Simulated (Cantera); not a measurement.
An adiabatic, constant-volume homogeneous reactor starts with C2H4 : O2 : N2 = 1 : 8.57 : 32.2 (molar parts), equivalence ratio 0.35, at 1725 K and 5.00 bar. Integrator tolerance rtol = 1e-08.

Detailed kinetics in Cantera: GRI-Mech 3.0 (53 species, 325 reactions). GRI-Mech 3.0 was tuned for natural gas; its chemistry of ethylene as a main component is partial and can be far from experiment.

```tsv
quantity	before	after
time of steepest temperature rise	4.79 µs	5.22 µs
temperature at 0.200 s	2619 K	2603 K
equilibrium temperature	2619 K	2603 K
x(C2H4) at 0.200 s	<1e-12 (gas-phase equilibrium <1e-12)	<1e-12 (gas-phase equilibrium <1e-12)
x(O2) at 0.200 s	0.121 (gas-phase equilibrium 0.121)	0.121 (gas-phase equilibrium 0.121)
x(CH3) at 0.200 s	<1e-12 (gas-phase equilibrium <1e-12)	<1e-12 (gas-phase equilibrium <1e-12)
x(HCO) at 0.200 s	9.40e-10 (gas-phase equilibrium 9.40e-10)	8.06e-10 (gas-phase equilibrium 8.06e-10)
x(C2H6) at 0.200 s	<1e-12 (gas-phase equilibrium <1e-12)	<1e-12 (gas-phase equilibrium <1e-12)
x(H2O) at 0.200 s	0.0434 (gas-phase equilibrium 0.0434)	0.0436 (gas-phase equilibrium 0.0436)
x(HCN) at 0.200 s	1.01e-11 (gas-phase equilibrium 1.01e-11)	8.43e-12 (gas-phase equilibrium 8.43e-12)
```

Question: Which change was made?
A. pressure from 5.00 bar to 7.30 bar
B. pressure from 5.00 bar to 1.30 bar
C. initial temperature 1725 to 1700 K
D. initial temperature 1725 to 1573 K

Answer: C, initial temperature 1725 to 1700 K
